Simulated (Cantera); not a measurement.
## Premixed flame

A freely propagating, adiabatic, planar premixed flame of C₂H₆ : O₂ : N₂ = 1 : 3.8 : 14.3 (molar parts), equivalence ratio 0.92, unburnt at 600 K and 17000 Pa; multicomponent+Soret transport, grid criteria slope 0.08 and curve 0.16, no radiation.

Model: GRI-Mech 3.0 (53 species, 325 reactions), integrated in Cantera. Burning velocities carry a grid error of a few per cent, more on coarse grids.

```csv
z (mm),T (K),u (m/s),x C₂H₆,x O₂,x CO,x NO,x O,x H₂O₂
-4.44,600,1.66,0.0523,0.199,2.51e-6,<1e-8,<1e-8,1.47e-8
-2.96,601,1.67,0.0523,0.198,3.17e-5,<1e-8,<1e-8,1.84e-7
-2.22,605,1.68,0.0522,0.198,0.000163,<1e-8,<1e-8,9.10e-7
-1.48,642,1.79,0.0515,0.194,0.00141,6.38e-8,4.36e-8,6.07e-6
-0.740,948,2.70,0.0401,0.167,0.0143,8.25e-7,3.54e-6,2.00e-5
-0.370,1328,3.88,0.0187,0.129,0.0352,2.24e-6,7.31e-5,1.57e-5
0,1703,5.08,0.00164,0.0830,0.0592,5.00e-6,0.00114,1.69e-6
0.370,1850,5.54,1.23e-5,0.0555,0.0623,8.70e-6,0.00490,1.68e-7
0.740,1879,5.62,2.13e-8,0.0443,0.0542,1.12e-5,0.00754,8.19e-8
1.48,1902,5.67,<1e-8,0.0376,0.0424,1.35e-5,0.00882,7.75e-8
2.96,1929,5.72,<1e-8,0.0346,0.0345,1.62e-5,0.00885,7.05e-8
5.92,1965,5.81,<1e-8,0.0332,0.0321,2.14e-5,0.00823,6.13e-8
11.8,2018,5.94,<1e-8,0.0318,0.0305,3.23e-5,0.00711,5.00e-8
```
x: mole fraction of selected species; z is measured from the peak of heat release.

- laminar burning velocity = 166 cm/s
- thermal thickness = 1.48 mm
- peak x(CO) = 0.0637
- peak x(O) = 0.00894
- peak x(H₂O₂) = 2.07e-5
- grid points = 168
